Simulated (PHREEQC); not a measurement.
PHREEQC input (ion-association model, phreeqc.dat):

```
SOLUTION 1
  temp 37
  units mmol/kgw
  pH 7 charge
  P 39
  K 39
  S(6) 0.033
  Na 0.066
END
```

Output:

```
Initial solution 1.

-----------------------------Solution composition------------------------------

	Elements           Molality       Moles

	K                 3.900e-02   3.900e-02
	Na                6.600e-05   6.600e-05
	P                 3.900e-02   3.900e-02
	S(6)              3.300e-05   3.300e-05

----------------------------Description of solution----------------------------

                                       pH  =   4.580      Charge balance
                                       pe  =   4.000
    Specific Conductance (µS/cm,  37°C)  = 4678
                        Density (g/cm³)  =   0.99696
                               Volume (L)  =   1.00838
                        Activity of water  =   0.999
                 Ionic strength (mol/kgw)  =   3.928e-02
                       Mass of water (kg)  =   1.000e+00
                 Total alkalinity (eq/kg)  =  -4.269e-11
                       Temperature (°C)  =  37.00
                  Electrical balance (eq)  =   1.167e-10
 Percent error, 100*(Cat-|An|)/(Cat+|An|)  =   0.00
                               Iterations  =   9
                                  Total H  = 1.110904e+02
                                  Total O  = 5.566235e+01

----------------------------Distribution of species----------------------------

                                               Log       Log       Log    mole V
   Species          Molality    Activity  Molality  Activity     Gamma  cm³/mol

   H+              3.054e-05   2.630e-05    -4.515    -4.580    -0.065      0.00
   OH-             1.105e-09   9.104e-10    -8.957    -9.041    -0.084     -3.60
   H2O             5.551e+01   9.987e-01     1.744    -0.001     0.000     18.14
H(0)          8.651e-21
   H2              4.325e-21   4.365e-21   -20.364   -20.360     0.004     28.60
K             3.900e-02
   K+              3.899e-02   3.217e-02    -1.409    -1.492    -0.083      9.48
   KHPO4-          6.112e-06   5.127e-06    -5.214    -5.290    -0.076     37.57
   KSO4-           4.553e-06   3.819e-06    -5.342    -5.418    -0.076     34.48
Na            6.600e-05
   Na+             6.598e-05   5.510e-05    -4.181    -4.259    -0.078     -0.72
   NaHPO4-         1.047e-08   8.781e-09    -7.980    -8.056    -0.076     36.50
   NaSO4-          4.892e-09   4.104e-09    -8.310    -8.387    -0.076     14.74
   NaOH            4.971e-24   5.016e-24   -23.304   -23.300     0.004     (0)
O(0)          0.000e+00
   O2              0.000e+00   0.000e+00   -47.942   -47.938     0.004     31.22
P             3.900e-02
   H2PO4-          3.868e-02   3.245e-02    -1.412    -1.489    -0.076     33.13
   HPO4-2          1.673e-04   8.173e-05    -3.776    -4.088    -0.311      6.91
   H3PO4           1.429e-04   1.442e-04    -3.845    -3.841     0.004     47.96
   KHPO4-          6.112e-06   5.127e-06    -5.214    -5.290    -0.076     37.57
   NaHPO4-         1.047e-08   8.781e-09    -7.980    -8.056    -0.076     36.50
   PO4-3           9.620e-12   1.764e-12   -11.017   -11.753    -0.737    -22.90
S(6)          3.300e-05
   SO4-2           2.839e-05   1.381e-05    -4.547    -4.860    -0.313     16.31
   KSO4-           4.553e-06   3.819e-06    -5.342    -5.418    -0.076     34.48
   HSO4-           5.585e-08   4.645e-08    -7.253    -7.333    -0.080     41.07
   NaSO4-          4.892e-09   4.104e-09    -8.310    -8.387    -0.076     14.74

------------------------------Saturation indices-------------------------------

  Phase               SI** log IAP   log K(310 K,   1 atm)

  H2(g)           -17.24    -20.36   -3.12  H2
  H2O(g)           -1.21     -0.00    1.21  H2O
  O2(g)           -44.97    -47.94   -2.97  O2

**For a gas, SI = log10(fugacity). Fugacity = pressure * phi / 1 atm.
  For ideal gases, phi = 1.
```

No solid was allowed to form. At this temperature some constants are extrapolated from 25 °C, and those without enthalpy data are left unchanged. Rows of some solids may be left out of the saturation table. The pe isn't typed and stays at its default of 4, so the indices of metals, sulfur and redox gases mean little. Solids whose constants lack an enthalpy keep their 25 °C log K in the table.
